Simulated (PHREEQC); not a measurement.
1.4 g of hydrous ferric oxide (600 m²/g; 0.2 weak and 0.005 strong sites per Fe, Dzombak-Morel constants, diffuse double layer) in 1 kg of water with 0.05 mol/kgw of an inert sodium salt and 3.2e-05 mol CdCl2, at 25 °C; the pH is set by adding NaOH or the inert anion's acid. O2 is buffered at 0.21 atm. No CO2 enters from the air. Nothing may precipitate in this run.

All values are PHREEQC results (ion-association model, wateq4f.dat), not measurements.

```json
[
 {"pH": "4", "Cd sorbed (%)": "0.0", "surface charge σ (C/m²)": "0.295", "surface potential ψ (mV)": "159"},
 {"pH": "4.38", "Cd sorbed (%)": "0.2", "surface charge σ (C/m²)": "0.253", "surface potential ψ (mV)": "152"},
 {"pH": "4.75", "Cd sorbed (%)": "1.0", "surface charge σ (C/m²)": "0.210", "surface potential ψ (mV)": "142"},
 {"pH": "5.12", "Cd sorbed (%)": "4.2", "surface charge σ (C/m²)": "0.168", "surface potential ψ (mV)": "131"},
 {"pH": "5.5", "Cd sorbed (%)": "16.1", "surface charge σ (C/m²)": "0.130", "surface potential ψ (mV)": "118"},
 {"pH": "5.88", "Cd sorbed (%)": "43.7", "surface charge σ (C/m²)": "0.098", "surface potential ψ (mV)": "104"},
 {"pH": "6.25", "Cd sorbed (%)": "74.6", "surface charge σ (C/m²)": "0.073", "surface potential ψ (mV)": "90"},
 {"pH": "6.62", "Cd sorbed (%)": "92.3", "surface charge σ (C/m²)": "0.052", "surface potential ψ (mV)": "74"},
 {"pH": "7", "Cd sorbed (%)": "98.2", "surface charge σ (C/m²)": "0.035", "surface potential ψ (mV)": "56"},
 {"pH": "7.38", "Cd sorbed (%)": "99.6", "surface charge σ (C/m²)": "0.021", "surface potential ψ (mV)": "38"},
 {"pH": "7.75", "Cd sorbed (%)": "99.9", "surface charge σ (C/m²)": "0.010", "surface potential ψ (mV)": "19"},
 {"pH": "8.12", "Cd sorbed (%)": "100.0", "surface charge σ (C/m²)": "0.000", "surface potential ψ (mV)": "0"},
 {"pH": "8.5", "Cd sorbed (%)": "100.0", "surface charge σ (C/m²)": "-0.010", "surface potential ψ (mV)": "-19"},
 {"pH": "8.88", "Cd sorbed (%)": "100.0", "surface charge σ (C/m²)": "-0.021", "surface potential ψ (mV)": "-38"},
 {"pH": "9.25", "Cd sorbed (%)": "100.0", "surface charge σ (C/m²)": "-0.035", "surface potential ψ (mV)": "-56"},
 {"pH": "9.62", "Cd sorbed (%)": "100.0", "surface charge σ (C/m²)": "-0.051", "surface potential ψ (mV)": "-73"},
 {"pH": "10", "Cd sorbed (%)": "100.0", "surface charge σ (C/m²)": "-0.073", "surface potential ψ (mV)": "-89"}
]
```

Complexes and solids missing from the database can't appear.
